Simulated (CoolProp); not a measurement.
A single-stage vapour-compression cycle with the fluid: evaporating at 285.15 K (dew point), condensing at 308.15 K (bubble point), superheat 5 K, subcooling 0 K, compressor efficiency 0.8, no pressure losses. The same conditions are run with several fluids, on thermodynamics alone (safety and materials aside).

The numbers come from the reference Helmholtz-energy equation of state of each fluid (R143a: Lemmon and Jacobsen 2000; vinyl chloride: Thol 2022; R1233zd(E): Akasaka 2022; 1-butene: Lemmon 2005; R1234ze(Z): Akasaka 2019; R142b: Lemmon 2006) in CoolProp.

```
fluid           cooling COP  pressure ratio  discharge temperature (K)  refrigerating effect (kJ/kg)  volumetric capacity (kJ/m³)
--------------  -----------  --------------  -------------------------  ----------------------------  ---------------------------
R143a            (withheld)            1.83                      319.1                    (withheld)                   (withheld)
vinyl chloride         9.11            2.01                      331.6                           303                         2180
R1233zd(E)             9.13      (withheld)                 (withheld)                           174                          778
1-butene               9.04            2.03                      317.6                           329                         1600
R1234ze(Z)             9.11            2.24                      318.5                           189                         1040
R142b                  9.01            2.05                      318.7                    (withheld)                   (withheld)
```

### Question
Fill in the missing entries.

### Answer

- R143a, cooling COP: 8.14
- R143a, refrigerating effect (kJ/kg): 143
- R143a, volumetric capacity (kJ/m³): 5440
- R1233zd(E), pressure ratio: 2.30
- R1233zd(E), discharge temperature (K): 316.7
- R142b, refrigerating effect (kJ/kg): 185
- R142b, volumetric capacity (kJ/m³): 1830
